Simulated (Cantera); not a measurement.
Feed: 1 mol Al₂O₃, 0.046 mol H₂.

These are equilibrium values from Cantera (NASA tables, ideal gas, pure condensed phases), not measurements of a reactor. Candidate condensed phases: Al, Al₂O₃, H₂O; 19 gas species. Rates play no part.

**Question.** What condenses at these points (T in K, P in Pa): (2025, 10000); (2225, 4.6); (2725, 4.6); (2025, 22); (2725, 460)?

**Answer.** 
```csv
T (K),P in Pa,condensed phases,Al condensed (%)
2025,10000,Al₂O₃,100.0
2225,4.6,Al₂O₃,99.9
2725,4.6,gas only,0.0
2025,22,Al₂O₃,100.0
2725,460,Al₂O₃,99.8
```
